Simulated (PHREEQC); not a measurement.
0.55 mol of Pyrite (FeS2) reacts with 1 kg of water holding 69 mmol/kgw HCl at 25 °C by the database's rate law, with log area 1.8 (m² per mol), exponents 0.67, 0.5 (O2) and -0.11 (H+). O2 is buffered at 0.21 atm. CO2 from the air is kept out. The run lets Fe(OH)3(a) precipitate or redissolve, and no other solid.

Base run: PHREEQC, ion-association model, phreeqc.dat. Each further column changes one thing. The table gives dissolved Fe (mol/kgw).

| time (s) | base | surface area ten times larger |
|---|---|---|
| 37500 | 0.000183 | 0.00183 |
| 75000 | 0.000366 | 0.00365 |
| 112500 | 0.000549 | 0.00547 |
| 187500 | 0.000915 | 0.00910 |
| 225000 | 0.00110 | 0.0109 |
| 262500 | 0.00128 | 0.0127 |
| 337500 | 0.00165 | 0.0163 |
| 375000 | 0.00183 | 0.0181 |
| 412500 | 0.00201 | 0.0199 |
| 450000 | 0.00219 | 0.0216 |
| 487500 | 0.00238 | 0.0234 |
| 562500 | 0.00274 | 0.0269 |
| 600000 | 0.00292 | 0.0287 |
